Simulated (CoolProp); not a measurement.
The fluid at 317.85 K and 0.497 MPa (stagnation) flows isentropically through a choked orifice. The same conditions are run with several fluids, on thermodynamics alone (safety and materials aside).

Model: reference Helmholtz-energy equation of state of each fluid (carbonyl sulfide: Lemmon 2006; R152A: Outcalt 1996; R13: Platzer 1990; CF3OCH3 (HFE-143m): Akasaka 2012), in CoolProp. The equations of Platzer and Polt are older, rougher fits.

Q: Rank carbonyl sulfide, R152A, R13, CF3OCH3 (HFE-143m) by throat to inlet pressure ratio, highest first.

A: CF3OCH3 (HFE-143m) (0.594), R152A (0.582), R13 (0.579), carbonyl sulfide (0.556)

| fluid | mass flux (kg/(m² s)) | throat temperature (K) |
|---|---|---|
| carbonyl sulfide | 1590 | 281.6 |
| R152A | 1630 | 295.7 |
| R13 | 2020 | 296.3 |
| CF3OCH3 (HFE-143m) | 1990 | 301.4 |
